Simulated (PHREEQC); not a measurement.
PHREEQC input (ion-association model, phreeqc.dat):

```
SOLUTION 1
  temp 20
  units mol/kgw
  pH 7 charge
  F 0.3938
  N(-3) 0.1946
  Si 0.0023
  B 0.012
  Cl 0.2
END
```

Output (species under 1e-08 mol/kgw left out):

```
Initial solution 1.

-----------------------------Solution composition------------------------------

	Elements           Molality       Moles

	B                 1.200e-02   1.200e-02
	Cl                2.000e-01   2.000e-01
	F                 3.938e-01   3.938e-01
	N(-3)             1.946e-01   1.946e-01
	Si                2.300e-03   2.300e-03

----------------------------Description of solution----------------------------

                                       pH  =   1.471      Charge balance
                                       pe  =   4.000
    Specific Conductance (µS/cm,  20°C)  = 31171
                        Density (g/cm³)  =   1.00556
                               Volume (L)  =   1.01300
                        Activity of water  =   0.987
                 Ionic strength (mol/kgw)  =   2.396e-01
                       Mass of water (kg)  =   1.000e+00
                 Total alkalinity (eq/kg)  =  -3.992e-01
                       Temperature (°C)  =  20.00
                  Electrical balance (eq)  =   3.541e-15
 Percent error, 100*(Cat-|An|)/(Cat+|An|)  =   0.00
                               Iterations  =  12
                                  Total H  = 1.121449e+02
                                  Total O  = 5.550623e+01

----------------------------Distribution of species----------------------------

                                               Log       Log       Log    mole V
   Species          Molality    Activity  Molality  Activity     Gamma  cm³/mol

   H+              4.267e-02   3.379e-02    -1.370    -1.471    -0.101      0.00
   H2O             5.551e+01   9.869e-01     1.744    -0.006     0.000     18.05
B             1.200e-02
   BF4-            1.199e-02   8.890e-03    -1.921    -2.051    -0.130     (0)
   BF3OH-          1.246e-05   9.240e-06    -4.904    -5.034    -0.130     (0)
   BF2(OH)2-       4.414e-08   3.273e-08    -7.355    -7.485    -0.130     (0)
Cl            2.000e-01
   Cl-             2.000e-01   1.408e-01    -0.699    -0.851    -0.152     18.31
F             3.938e-01
   HF              3.006e-01   3.176e-01    -0.522    -0.498     0.024     12.26
   BF4-            1.199e-02   8.890e-03    -1.921    -2.051    -0.130     (0)
   HF2-            1.080e-02   8.006e-03    -1.967    -2.097    -0.130     22.22
   F-              9.870e-03   6.851e-03    -2.006    -2.164    -0.159     -0.97
   SiF6-2          2.300e-03   6.490e-04    -2.638    -3.188    -0.549     43.88
   BF3OH-          1.246e-05   9.240e-06    -4.904    -5.034    -0.130     (0)
   BF2(OH)2-       4.414e-08   3.273e-08    -7.355    -7.485    -0.130     (0)
N(-3)         1.946e-01
   NH4+            1.946e-01   1.296e-01    -0.711    -0.888    -0.177     18.10
Si            2.300e-03
   SiF6-2          2.300e-03   6.490e-04    -2.638    -3.188    -0.549     43.88

------------------------------Saturation indices-------------------------------

  Phase               SI** log IAP   log K(293 K,   1 atm)

  Chalcedony      -11.10    -14.71   -3.61  SiO2
  H2(g)           -10.98    -14.07   -3.09  H2
  H2O(g)           -1.64     -0.01    1.63  H2O
  NH3(g)          -10.72     -8.82    1.90  NH3
  O2(g)           -63.04    -65.89   -2.85  O2
  Quartz          -10.66    -14.71   -4.06  SiO2
  SiO2(a)         -11.96    -14.71   -2.75  SiO2

**For a gas, SI = log10(fugacity). Fugacity = pressure * phi / 1 atm.
  For ideal gases, phi = 1.
```

This is a speciation only: nothing precipitates in the calculation. SiF6-2 is the database's only silicon fluoride. Real BF4- forms and hydrolyses slowly; the run takes it at equilibrium. Rows of some solids may be left out of the saturation table. The pe isn't typed and stays at its default of 4, so the indices of metals, sulfur and redox gases mean little. The printed conductance leaves out ions that have no diffusion coefficient in the database.
